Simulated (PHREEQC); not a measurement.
A made-up water analysis in mmol/kgw, 70 °C, pH 7.77, pe -1.7: Na 215; K 78.3; Ca 14.9; Mg 8.16; Cl 294; S(6) 20.3; Alkalinity (meq/kgw) 0.672; Zn 0.84; Sr 1.38; Mn(2) 0.296; Fe(2) 0.242; Si 1.97.

Valence states are taken as typed.

The numbers come from PHREEQC with the ion-association model, phreeqc.dat.

This is a speciation only: nothing precipitates in the calculation.

Problem. Estimate the ionic strength, specific conductance, density.

Solution. ionic strength 0.358 mol/kgw; specific conductance 66600 µS/cm; density 0.993 g/cm³.

Problem. In which forms is Sr present?

Solution. Sr+2 86 %, SrSO4 14 % of the Sr.

Saturation is exceeded, for instance for Rhodochrosite, Celestite; the values hold only as long as no solid forms. Away from 25 °C the constants follow the database's enthalpies or fits; those with neither stay at their 25 °C values.
